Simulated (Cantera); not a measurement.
What does this Cantera script print?

```python
import numpy as np
import cantera as ct

gas_names = """
    C CCL CCL2 CCL3 CCL4 CH CHCL CHCL3 CH2 CH2CL2 CH3 CH3CL CH4 C2 C2CL2 C2CL4 C2CL6 C2H C2HCL
    C2H2,acetylene C2H2,vinylidene C2H3,vinyl C2H4 C2H5 C2H6 C3 C3H3,propargyl C3H4,allene C3H4,propyne
    C3H4,cyclo- C3H5,allyl C3H6,propylene C3H6,cyclo- C3H7,n-propyl C3H7,i-propyl C3H8 C4 C4H2
    C4H4,1,3-cyclo- C4H6,butadiene C4H6,2-butyne C4H6,cyclo- C4H8,1-butene C4H8,cis2-buten
    C4H8,tr2-butene C4H8,isobutene C4H8,cyclo- C4H9,n-butyl C4H9,i-butyl C4H9,s-butyl C4H9,t-butyl
    C4H10,isobutane C4H10,n-butane C5 C5H6,1,3cyclo- C5H8,cyclo- C5H10,1-pentene C5H10,cyclo-
    C5H11,pentyl C5H11,t-pentyl C5H12,n-pentane C5H12,i-pentane CH3C(CH3)2CH3 C6H2 C6H5,phenyl C6H6
    C6H10,cyclo- C6H12,1-hexene C6H12,cyclo- C6H13,n-hexyl C7H7,benzyl C7H8 C7H14,1-heptene
    C7H15,n-heptyl C7H16,n-heptane C8H8,styrene C8H10,ethylbenz C8H16,1-octene C8H17,n-octyl
    C8H18,isooctane C8H18,n-octane C9H19,n-nonyl C10H8,naphthale C10H21,n-decyl C12H9,o-bipheny
    C12H10,bipheny CL CL2 H HCL H2
""".split()
cond_names = """
    C(gr) C6H6(L) C7H8(L) C8H18(L),n-octa
""".split()


def load(file, names, dense=False):
    # The tables refer to 1 bar. Condensed volumes are neglected.
    table = {s.name: s for s in ct.Species.list_from_file(file)}
    out = []
    for n in names:
        d = dict(table[n].input_data)
        d["thermo"] = dict(d["thermo"], **{"reference-pressure": 1e5})
        if dense:
            d["equation-of-state"] = {"model": "constant-volume", "density": "1e6 g/cm^3"}
        out.append(ct.Species.from_dict(d))
    return out


gas = ct.Solution(thermo="ideal-gas", species=load("nasa_gas.yaml", gas_names))
cond = {s.name: ct.Solution(thermo="fixed-stoichiometry", species=[s], name=s.name)
        for s in load("nasa_condensed.yaml", cond_names, dense=True)}
atoms = {
    'CCl4': {'C': 1, 'CL': 4},
    'H2': {'H': 2},
}
top_T = {'C(gr)': 4500}  # K; cautious upper limits of use, not melting points


def equilibrate(T, P, feed):
    n = {}
    for name, mol in feed.items():
        for a, k in atoms[name].items():
            n[a] = n.get(a, 0.0) + k * mol
    gas.TPX = T, P, n
    mass = sum(n.values()) * gas.mean_molecular_weight
    gas.equilibrate("TP")
    valid = [c for c in cond.values() if c.min_temp <= T <= top_T.get(c.name, c.max_temp)]
    mix = ct.Mixture([(gas, mass / gas.mean_molecular_weight)] + [(c, 0.0) for c in valid])
    mix.T, mix.P = T, P
    mix.equilibrate("TP", solver="vcs", rtol=1e-11, max_steps=5000)
    return mix


results = []
T = 1898  # K
P = 4200  # Pa
for m in [0.43, 0.61, 0.85, 1.2, 1.7, 2.3, 3.3, 4.6, 6.4]:
    feed = {'CCl4': 1, 'H2': m}  # mol
    mix = equilibrate(T, P, feed)
    results.append((T, P, feed, dict(zip(mix.species_names, mix.species_moles))))

top = {s: max(r[3][s] / sum(r[3][g] for g in gas_names) for r in results) for s in gas_names}
cols = sorted((s for s in top if top[s] > 1e-05), key=lambda s: -top[s])[:6]
seen = [c for c in cond_names if any(r[3].get(c, 0) > 1e-12 for r in results)]
print("log10 of partial pressures in bar; condensed amounts in mol")
print(f"{'n(H2)':>10s}" + "".join(f"{s[:9]:>10s}" for s in cols + seen))
for T, P, feed, n in results:
    ng = sum(n[g] for g in gas_names)
    print(f"{feed['H2']:10.4g}" + "".join(f"{np.log10(max(n[s] / ng * P / 1e5, 1e-99)):10.3f}" for s in cols)
          + "".join(f"{n.get(c, 0):10.4g}" for c in seen))
```

Output:

```
log10 of partial pressures in bar; condensed amounts in mol
     n(H2)       HCL        CL        H2       CL2         H C2H2,acet     C(gr)
      0.43    -2.010    -1.541    -7.396    -2.461    -6.805   -10.821    0.9998
      0.61    -1.865    -1.592    -7.005    -2.562    -6.610   -10.430    0.9998
      0.85    -1.729    -1.669    -6.578    -2.718    -6.396   -10.002    0.9999
       1.2    -1.589    -1.817    -6.002    -3.013    -6.108    -9.427    0.9999
       1.7    -1.446    -2.219    -4.913    -3.817    -5.564    -8.338         1
       2.3    -1.415    -3.390    -2.509    -6.159    -4.362    -5.934    0.9997
       3.3    -1.503    -3.739    -1.986    -6.857    -4.100    -5.411     0.999
       4.6    -1.597    -3.935    -1.782    -7.250    -3.998    -5.207     0.998
       6.4    -1.702    -4.101    -1.659    -7.582    -3.937    -5.084    0.9966
```

Equilibrium computed with Cantera from the NASA thermochemical tables; the gas is ideal and each condensed phase is pure.
